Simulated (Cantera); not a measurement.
## Thermodynamics of silicon etching in halogen gases, feed Si + HBr

Input: 1 mol Si, a varied amount of HBr, equilibrated at 1223 K and 10.0 mbar.

Equilibrium computed with Cantera from the NASA thermochemical tables; the gas is ideal and each condensed phase is pure. Candidate condensed phases: Br2, Si; 19 gas species. The tables' values for SiBr3 are old estimates; treat these amounts as uncertain. Equilibrium is a limit: real reactors are often held back by kinetics, nucleation or transport.

```
n(HBr) (mol)  x HBr   x H2  x SiBr2  x SiBr4  x SiBr3  n Si(s)
------------  -----  -----  -------  -------  -------  -------
1.7           0.213  0.463    0.168    0.131   0.0191    0.521
2.5           0.213  0.463    0.168    0.131   0.0191    0.295
3.6           0.219  0.462    0.161    0.133   0.0189        0
5.2           0.386  0.389   0.0517    0.158   0.0116        0
7.5           0.564  0.284   0.0146    0.130  0.00559        0
11            0.706  0.193  0.00448   0.0918  0.00261        0
16            0.800  0.132  0.00164   0.0633  0.00131        0
```
x: gas mole fraction; n: condensed amount in mol.

From 1.7 mol HBr to 2.5 mol HBr the condensed part is Si(s). From 3.6 mol HBr to 16 mol HBr nothing is condensed. The main Si-bearing gas is SiBr2 at 1.7 mol HBr and SiBr4 at 16 mol HBr.
